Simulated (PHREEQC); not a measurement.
Predominance of Al at 25 °C: total Al 0.0006 mol/kgw, in an inert sodium salt; pH is set by adding NaOH or an inert acid, and the ionic strength runs from 0.0028 to 0.15 mol/kgw over the map. No CO2 enters from the air. The second axis is log10 of total F in mol/kgw; Al is present as Al, under 0.21 atm of O2. Only these solids could form: Gibbsite.  Each point names the form that holds most of the Al.

Model: ion-association model, wateq4f.dat, run in PHREEQC.

```
log total F | pH from 1 to 13 in steps of 0.75
  -2.6 | 5  5  6  6  6  6  6  6  1  1  1  1  1  1  3  3  3
 -3.02 | 4  4  5  5  5  5  1  1  1  1  1  1  1  1  3  3  3
 -3.43 | 4  4  4  4  4  1  1  1  1  1  1  1  1  1  3  3  3
 -3.85 | 2  2  2  2  2  1  1  1  1  1  1  1  1  1  3  3  3
 -4.27 | 2  2  2  2  1  1  1  1  1  1  1  1  1  1  3  3  3
 -4.68 | 2  2  2  2  1  1  1  1  1  1  1  1  1  1  3  3  3
  -5.1 | 2  2  2  2  1  1  1  1  1  1  1  1  1  1  3  3  3
 -5.52 | 2  2  2  2  1  1  1  1  1  1  1  1  1  1  3  3  3
 -5.93 | 2  2  2  2  1  1  1  1  1  1  1  1  1  1  3  3  3
 -6.35 | 2  2  2  2  1  1  1  1  1  1  1  1  1  1  3  3  3
 -6.77 | 2  2  2  2  1  1  1  1  1  1  1  1  1  1  3  3  3
 -7.18 | 2  2  2  2  1  1  1  1  1  1  1  1  1  1  3  3  3
  -7.6 | 2  2  2  2  1  1  1  1  1  1  1  1  1  1  3  3  3
```

Key: 1 = Gibbsite (solid), 2 = Al+3, 3 = Al(OH)4-, 4 = AlF+2, 5 = AlF2+, 6 = AlF3 (aq).

Phases and species missing from the database can't appear, and slow reactions may keep a real system off this map. Fluoro complexes past AlF4- and FeF3 are missing from the database.
